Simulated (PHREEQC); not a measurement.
PHREEQC input (ion-association model, wateq4f.dat):

```
SOLUTION_MASTER_SPECIES
  An  An-  0  An  62.0  # stands for a non-complexing anion
SOLUTION_SPECIES
  An- = An-
    -log_k 0
    -gamma 3.0 0
PHASES
  Fix_H+
    H+ = H+
    -log_k 0
SOLUTION 1
  temp 25
  units mmol/kgw
  pH 7 charge
  Cl 0.0212
  Mn(2) 0.0018
  Cd 0.0088
  Na 300
  An 300
END
SELECTED_OUTPUT 1
  -reset false
  -pH true
  -pe true
  -ionic_strength true
  -water true
  -totals Cd Cl Mn Na Mn(2) Mn(3) Mn(6) Mn(7)
  -molalities Hfo_wOH Hfo_wOH2+ Hfo_wO- Hfo_sOH Hfo_sOH2+ Hfo_sO- Hfo_sOCd+ Hfo_wOCd+ Hfo_sOMn+ Hfo_wOMn+
  -saturation_indices Pyrochroite Cd(OH)2 CdOHCl Halite
USER_PUNCH 1
  -headings sigma psi
  10 PUNCH EDL("sigma", "Hfo"), EDL("psi", "Hfo")
PRINT
  -reset false
USE solution 1
SURFACE 1
  Hfo_wOH 4.26966e-05 600 0.019
  Hfo_sOH 1.06742e-06
EQUILIBRIUM_PHASES 1
  Fix_H+ -3 HAn 10
    -force_equality true
END
# ... the last block is repeated for the other 12 points of pH, with NaOH or the acid as the point needs
```

Selected output (columns that matter, 12 of 13 rows; pH added in front):

```
pH	mu	Cd	Mn	Na	m_Hfo_wOH	m_Hfo_wOH2+	m_Hfo_wO-	m_Hfo_sOH	si_Pyrochroite	si_Cd(OH)2	si_CdOHCl	si_Halite	sigma	psi
3	0.30133	8.8e-06	1.8e-06	0.3	2.8829e-07	4.2408e-05	4.4897e-11	7.2074e-09	-15.492	-13.253	-10.96	-7.0858	0.36793	0.12555
3.5	0.30046	8.8e-06	1.8e-06	0.3	8.7706e-07	4.1819e-05	4.2139e-10	2.1927e-08	-14.491	-12.253	-10.459	-7.0856	0.36282	0.12492
4	0.30018	8.8e-06	1.8e-06	0.3	2.4724e-06	4.0221e-05	3.4817e-09	6.1808e-08	-13.491	-11.253	-9.9593	-7.0855	0.34892	0.12297
4.5	0.30009	8.7996e-06	1.8e-06	0.3	5.9615e-06	3.6713e-05	2.2176e-08	1.4899e-07	-12.491	-10.253	-9.4593	-7.0855	0.31833	0.11834
5	0.30006	8.797e-06	1.7999e-06	0.3	1.1497e-05	3.1103e-05	9.7352e-08	2.8659e-07	-11.491	-9.2532	-8.9594	-7.0855	0.26901	0.1099
5.5	0.30005	8.7765e-06	1.7993e-06	0.3	1.7857e-05	2.4541e-05	2.9766e-07	4.3652e-07	-10.491	-8.2542	-8.4604	-7.0855	0.21043	0.097721
6.5	0.30004	8.2247e-06	1.7826e-06	0.3	2.8044e-05	1.3275e-05	1.3572e-06	3.2578e-07	-8.4952	-6.2824	-7.4887	-7.0855	0.10706	0.065948
7	0.30003	7.7512e-06	1.764e-06	0.3	3.0866e-05	9.3576e-06	2.3324e-06	8.9078e-08	-7.4998	-5.3083	-7.0145	-7.0855	0.068817	0.047817
7.5	0.30003	6.9837e-06	1.7154e-06	0.3	3.1846e-05	6.3163e-06	3.6784e-06	1.6698e-08	-6.512	-4.3539	-6.5601	-7.0855	0.03843	0.02914
8	0.30003	4.7498e-06	1.5076e-06	0.30001	3.0022e-05	3.5082e-06	5.8857e-06	4.2023e-09	-5.5684	-3.5222	-6.2284	-7.0854	0.016631	0.013154
8.5	0.30003	2.015e-06	9.9279e-07	0.30002	2.5332e-05	1.5896e-06	9.2479e-06	1.8208e-09	-4.7508	-2.8977	-6.1039	-7.0854	-0.00056406	-0.000451
9	0.30004	5.4993e-07	3.8013e-07	0.30004	2.0498e-05	7.4941e-07	1.2844e-05	1.1418e-09	-4.1708	-2.4716	-6.1778	-7.0854	-0.020532	-0.01615
```

The oxide is taken as insoluble; below pH 4 it would dissolve.
